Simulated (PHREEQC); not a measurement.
Part of a PHREEQC output (ion-association model, phreeqc.dat) (species under 1e-09 mol/kgw left out):

```
Initial solution 1.

-----------------------------Solution composition------------------------------

	Elements           Molality       Moles

	F                 2.630e-02   2.630e-02
	N(-3)             1.300e-03   1.300e-03
	Si                3.100e-07   3.100e-07

----------------------------Description of solution----------------------------

                                       pH  =   2.475      Charge balance
                                       pe  =   4.000
    Specific Conductance (µS/cm,  25°C)  = 1518
                        Density (g/cm³)  =   0.99730
                               Volume (L)  =   1.00325
                        Activity of water  =   0.999
                 Ionic strength (mol/kgw)  =   4.888e-03
                       Mass of water (kg)  =   1.000e+00
                 Total alkalinity (eq/kg)  =  -2.500e-02
                       Temperature (°C)  =  25.00
                  Electrical balance (eq)  =  -2.420e-15
 Percent error, 100*(Cat-|An|)/(Cat+|An|)  =  -0.00
                               Iterations  =   9
                                  Total H  = 1.110426e+02
                                  Total O  = 5.550622e+01

----------------------------Distribution of species----------------------------

                                               Log       Log       Log    mole V
   Species          Molality    Activity  Molality  Activity     Gamma  cm³/mol

   H+              3.588e-03   3.352e-03    -2.445    -2.475    -0.030      0.00
   H2O             5.551e+01   9.995e-01     1.744    -0.000     0.000     18.07
F             2.630e-02
   HF              2.105e-02   2.107e-02    -1.677    -1.676     0.000     12.50
   F-              4.522e-03   4.191e-03    -2.345    -2.378    -0.033     -1.28
   HF2-            3.652e-04   3.388e-04    -3.437    -3.470    -0.033     22.10
   SiF6-2          3.100e-07   2.309e-07    -6.509    -6.637    -0.128     42.72
N(-3)         1.300e-03
   NH4+            1.300e-03   1.203e-03    -2.886    -2.920    -0.034     18.00
Si            3.100e-07
   SiF6-2          3.100e-07   2.309e-07    -6.509    -6.637    -0.128     42.72

------------------------------Saturation indices-------------------------------

  Phase               SI** log IAP   log K(298 K,   1 atm)

  Chalcedony       -9.10    -12.65   -3.55  SiO2
  H2(g)           -13.00    -16.10   -3.10  H2
  H2O(g)           -1.50     -0.00    1.50  H2O
  NH3(g)          -11.49     -9.69    1.80  NH3
  O2(g)           -57.29    -60.18   -2.89  O2
  Quartz           -8.67    -12.65   -3.98  SiO2
  SiO2(a)          -9.94    -12.65   -2.71  SiO2

**For a gas, SI = log10(fugacity). Fugacity = pressure * phi / 1 atm.
  For ideal gases, phi = 1.
```

Question: What share of the F does its main species hold, and what mean charge does dissolved F carry?

Answer: HF holds 80 % of the F; over all its species the charge per F is -0.19.

Precipitation was switched off in this run. SiF6-2 is the database's only silicon fluoride. Rows of some solids may be left out of the saturation table. The pe isn't typed and stays at its default of 4, so the indices of metals, sulfur and redox gases mean little. The printed conductance leaves out ions that have no diffusion coefficient in the database.
